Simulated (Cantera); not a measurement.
Source: NASA polynomial tables (part measured, part estimated), evaluated in Cantera. Values are per mole of reaction as written; species without (g) are pure solids or liquids, kept so even where they would boil at 1 bar. ZrN: taken at fixed stoichiometry.

Between 875 and 1675 K, where is each reaction favourable under standard conditions?
- 6 Zr + 3 N₂O(g) = 6 ZrN + O₃(g)


- 6 Zr + 3 N₂O(g) = 6 ZrN + O₃(g): ΔG° is -1936 kJ at 875 K and -1621 kJ at 1675 K; it stays negative (K > 1). ΔH° is -2274 kJ and ΔS° -390 J/K at 1675 K.
